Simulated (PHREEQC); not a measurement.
# Polishing slurry liquid (model solution)

A solution holds 0.00075 mol HNO3, 0.00012 mol Fe(NO3)3 and 0.115 mol CuSO4 per kg of water, at 7 °C. Closed to the air; pH follows from the charge balance.

Equilibrium calculation in PHREEQC: ion-association model, wateq4f.dat.

Q: Give the saturation index SI = log(IAP/K) of Hematite (Fe2O3), Cu(OH)2 (Cu(OH)2), Goethite (FeOOH), Tenorite (CuO), Cu2(OH)3NO3 (Cu2(OH)3NO3), before anything precipitates. Which could form?

A: Hematite +11.28; Cu(OH)2 -3.94; Goethite +4.68; Tenorite -2.92; Cu2(OH)3NO3 -5.91. Supersaturated: Hematite, Goethite. (pH 3.57.)

Away from 25 °C the constants follow the database's enthalpies or fits; those with neither stay at their 25 °C values.

A positive SI says that a solid can form, not how fast.
